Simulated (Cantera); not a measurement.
Standard-state values (1 bar) from the NASA 1993 polynomials, evaluated with Cantera. Values are per mole of reaction as written; species without (g) are pure solids or liquids, kept so even where they would boil at 1 bar. NbO: taken at fixed stoichiometry.

2 NbO2 → O2(g) + 2 NbO, with ΔH° = 750.6 kJ and ΔS° = 188.2 J/K at 300 K.

Problem. How far is the shortcut ΔG° ≈ ΔH°(300 K) − T·ΔS°(300 K) from the full temperature-dependent value at 2375, 2425, 2475, 2525, 2575 K?

Solution. 
```
T (K)  shortcut (kJ)  full (kJ)  difference (kJ)  difference in log10 K  condensed phases
-----  -------------  ---------  ---------------  ---------------------  ----------------
2375           303.6      367.6            -64.0                   1.41   NbO2(l), NbO(l)
2425           294.2      360.8            -66.6                   1.44   NbO2(l), NbO(l)
2475           284.8      354.1            -69.3                   1.46   NbO2(l), NbO(l)
2525           275.4      347.4            -72.0                   1.49   NbO2(l), NbO(l)
2575           266.0      340.7            -74.7                   1.52   NbO2(l), NbO(l)
```
The shortcut ignores heat capacities and the phase changes listed.
